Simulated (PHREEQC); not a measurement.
Part of a PHREEQC output (ion-association model, phreeqc.dat) (species under 1e-09 mol/kgw left out):

```
Initial solution 1.

-----------------------------Solution composition------------------------------

	Elements           Molality       Moles

	K                 4.800e-01   4.800e-01
	N(-3)             5.200e-03   5.200e-03
	S(6)              2.400e-01   2.400e-01

----------------------------Description of solution----------------------------

                                       pH  =  10.557      Charge balance
                                       pe  =   4.000
    Specific Conductance (µS/cm,  25°C)  = 34717
                        Density (g/cm³)  =   1.02909
                               Volume (L)  =   1.01247
                        Activity of water  =   0.989
                 Ionic strength (mol/kgw)  =   5.581e-01
                       Mass of water (kg)  =   1.000e+00
                 Total alkalinity (eq/kg)  =   5.200e-03
                       Temperature (°C)  =  25.00
                  Electrical balance (eq)  =   3.886e-16
 Percent error, 100*(Cat-|An|)/(Cat+|An|)  =   0.00
                               Iterations  =   7
                                  Total H  = 1.110292e+02
                                  Total O  = 5.646680e+01

----------------------------Distribution of species----------------------------

                                               Log       Log       Log    mole V
   Species          Molality    Activity  Molality  Activity     Gamma  cm³/mol

   OH-             5.793e-04   3.614e-04    -3.237    -3.442    -0.205     -2.82
   H2O             5.551e+01   9.890e-01     1.744    -0.005     0.000     18.07
K             4.800e-01
   K+              3.989e-01   2.537e-01    -0.399    -0.596    -0.197      9.60
   KSO4-           8.109e-02   5.560e-02    -1.091    -1.255    -0.164     34.78
N(-3)         5.200e-03
   NH3             4.621e-03   5.254e-03    -2.335    -2.279     0.056     24.42
   NH4+            4.400e-04   2.554e-04    -3.357    -3.593    -0.236     18.40
   NH4SO4-         1.393e-04   1.026e-04    -3.856    -3.989    -0.133     39.63
S(6)          2.400e-01
   SO4-2           1.588e-01   3.119e-02    -0.799    -1.506    -0.707     17.21
   KSO4-           8.109e-02   5.560e-02    -1.091    -1.255    -0.164     34.78
   NH4SO4-         1.393e-04   1.026e-04    -3.856    -3.989    -0.133     39.63

------------------------------Saturation indices-------------------------------

  Phase               SI** log IAP   log K(298 K,   1 atm)

  H2(g)           -29.16    -32.26   -3.10  H2
  H2O(g)           -1.51     -0.00    1.50  H2O
  NH3(g)           -4.08     -2.28    1.80  NH3
  O2(g)           -24.97    -27.86   -2.89  O2

**For a gas, SI = log10(fugacity). Fugacity = pressure * phi / 1 atm.
  For ideal gases, phi = 1.
```

Q: What share of the S does its main species hold, and what mean charge does dissolved S carry?

A: SO4-2 holds 66 % of the S; over all its species the charge per S is -1.66.

Precipitation was switched off in this run. Species that the database lacks are ignored. Rows of some solids may be left out of the saturation table. The pe isn't typed and stays at its default of 4, so the indices of metals, sulfur and redox gases mean little.
